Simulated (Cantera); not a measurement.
Input (Python, Cantera) and output of one run.

```python
import numpy as np
import cantera as ct

gas_names = """
    C CCL CCL2 CCL3 CCL4 CH CHCL CHCL3 CH2 CH2CL2 CH3 CH3CL CH4 C2 C2CL2 C2CL4 C2CL6 C2H C2HCL
    C2H2,acetylene C2H2,vinylidene C2H3,vinyl C2H4 C2H5 C2H6 C3 C3H3,propargyl C3H4,allene C3H4,propyne
    C3H4,cyclo- C3H5,allyl C3H6,propylene C3H6,cyclo- C3H7,n-propyl C3H7,i-propyl C3H8 C4 C4H2
    C4H4,1,3-cyclo- C4H6,butadiene C4H6,2-butyne C4H6,cyclo- C4H8,1-butene C4H8,cis2-buten
    C4H8,tr2-butene C4H8,isobutene C4H8,cyclo- C4H9,n-butyl C4H9,i-butyl C4H9,s-butyl C4H9,t-butyl
    C4H10,isobutane C4H10,n-butane C5 C5H6,1,3cyclo- C5H8,cyclo- C5H10,1-pentene C5H10,cyclo-
    C5H11,pentyl C5H11,t-pentyl C5H12,n-pentane C5H12,i-pentane CH3C(CH3)2CH3 C6H2 C6H5,phenyl C6H6
    C6H10,cyclo- C6H12,1-hexene C6H12,cyclo- C6H13,n-hexyl C7H7,benzyl C7H8 C7H14,1-heptene
    C7H15,n-heptyl C7H16,n-heptane C8H8,styrene C8H10,ethylbenz C8H16,1-octene C8H17,n-octyl
    C8H18,isooctane C8H18,n-octane C9H19,n-nonyl C10H8,naphthale C10H21,n-decyl C12H9,o-bipheny
    C12H10,bipheny CL CL2 H HCL H2
""".split()
cond_names = """
    C(gr) C6H6(L) C7H8(L) C8H18(L),n-octa
""".split()


def load(file, names, dense=False):
    # The tables refer to 1 bar. Condensed volumes are neglected.
    table = {s.name: s for s in ct.Species.list_from_file(file)}
    out = []
    for n in names:
        d = dict(table[n].input_data)
        d["thermo"] = dict(d["thermo"], **{"reference-pressure": 1e5})
        if dense:
            d["equation-of-state"] = {"model": "constant-volume", "density": "1e6 g/cm^3"}
        out.append(ct.Species.from_dict(d))
    return out


gas = ct.Solution(thermo="ideal-gas", species=load("nasa_gas.yaml", gas_names))
cond = {s.name: ct.Solution(thermo="fixed-stoichiometry", species=[s], name=s.name)
        for s in load("nasa_condensed.yaml", cond_names, dense=True)}
atoms = {
    'CH3Cl': {'C': 1, 'H': 3, 'CL': 1},
    'H2': {'H': 2},
}
top_T = {'C(gr)': 4500}  # K; cautious upper limits of use, not melting points


def equilibrate(T, P, feed):
    n = {}
    for name, mol in feed.items():
        for a, k in atoms[name].items():
            n[a] = n.get(a, 0.0) + k * mol
    gas.TPX = T, P, n
    mass = sum(n.values()) * gas.mean_molecular_weight
    gas.equilibrate("TP")
    valid = [c for c in cond.values() if c.min_temp <= T <= top_T.get(c.name, c.max_temp)]
    mix = ct.Mixture([(gas, mass / gas.mean_molecular_weight)] + [(c, 0.0) for c in valid])
    mix.T, mix.P = T, P
    mix.equilibrate("TP", solver="vcs", rtol=1e-11, max_steps=5000)
    return mix


results = []
feed = {'CH3Cl': 1, 'H2': 0.35}  # mol
T = 3073.15  # K
for P in [1, 4.2, 18, 75, 320, 1300, 5600, 24000, 100000]:
    mix = equilibrate(T, P, feed)
    results.append((T, P, feed, dict(zip(mix.species_names, mix.species_moles))))

top = {s: max(r[3][s] / sum(r[3][g] for g in gas_names) for r in results) for s in gas_names}
cols = sorted((s for s in top if top[s] > 1e-06), key=lambda s: -top[s])[:6]
seen = [c for c in cond_names if any(r[3].get(c, 0) > 1e-12 for r in results)]
print("log10 of partial pressures in bar; condensed amounts in mol")
print(f"{'P/Pa':>10s}" + "".join(f"{s[:9]:>10s}" for s in cols + seen))
for T, P, feed, n in results:
    ng = sum(n[g] for g in gas_names)
    print(f"{P:10.4g}" + "".join(f"{np.log10(max(n[s] / ng * P / 1e5, 1e-99)):10.3f}" for s in cols)
          + "".join(f"{n.get(c, 0):10.4g}" for c in seen))
```

Result:

```
log10 of partial pressures in bar; condensed amounts in mol
      P/Pa         H        H2       HCL        CL         C        C3     C(gr)
         1    -5.187    -8.961    -9.360    -5.755    -5.767    -8.477         0
       4.2    -4.558    -7.704    -8.103    -5.126    -5.194    -6.758         0
        18    -3.912    -6.411    -6.809    -4.478    -4.751    -5.429         0
        75    -3.283    -5.153    -5.546    -3.845    -4.449    -4.522         0
       320    -2.669    -3.925    -4.301    -3.213    -4.200    -3.776         0
      1300    -2.129    -2.845    -3.171    -2.623    -4.000    -3.176   0.08983
      5600    -1.635    -1.857    -2.109    -2.056    -4.000    -3.176    0.6793
   2.4e+04    -1.232    -1.051    -1.239    -1.588    -4.000    -3.176    0.7744
     1e+05    -0.881    -0.350    -0.496    -1.196    -4.000    -3.176    0.7892
```

These are equilibrium values from Cantera (NASA tables, ideal gas, pure condensed phases), not measurements of a reactor. The tables' values for CCl are old estimates; treat these amounts as uncertain.
